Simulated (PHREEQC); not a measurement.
1.4 mol of Pyrite (FeS2) reacts with 1 kg of water holding 0.31 mmol/kgw NaCl at 25 °C by the database's rate law, with log area 0.9 (m² per mol), exponents 0.67, 0.5 (O2) and -0.11 (H+). O2 is buffered at 0.21 atm. No CO2 enters from the air. The run lets Goethite, Halite precipitate or redissolve, and no other solid.

Model: ion-association model, phreeqc.dat, run in PHREEQC.

| time (s) | pH | dissolved Fe (mol/kgw) | dissolved S (mol/kgw) | Goethite (mol) |
|---|---|---|---|---|
| 6000 | 4.07 | 2.39e-11 | 4.37e-5 | 2.19e-5 |
| 9510 | 3.89 | 4.04e-11 | 6.62e-5 | 3.31e-5 |
| 23900 | 3.54 | 1.33e-10 | 0.000152 | 7.60e-5 |
| 37900 | ? | 2.69e-10 | 0.000230 | 0.000115 |
| 60000 | ? | 5.98e-10 | 0.000349 | 0.000174 |
| 151000 | 2.84 | 4.51e-9 | 0.000802 | 0.000401 |
| 239000 | ? | ? | 0.00121 | 0.000607 |
| 600000 | ? | 2.07e-7 | 0.00279 | 0.00140 |
| 951000 | 2.19 | 7.88e-7 | 0.00424 | 0.00212 |
| 1510000 | ? | 2.99e-6 | 0.00644 | 0.00322 |
| 3790000 | 1.72 | 4.00e-5 | 0.0149 | 0.00739 |
| 6000000 | 1.57 | 0.000142 | 0.0225 | 0.0111 |

Some entries are withheld; supply them.


- 37900, pH: 3.36
- 60000, pH: 3.19
- 239000, pH: 2.67
- 239000, dissolved Fe (mol/kgw): 1.50e-8
- 600000, pH: 2.35
- 1510000, pH: 2.03

Species that the database lacks are ignored.
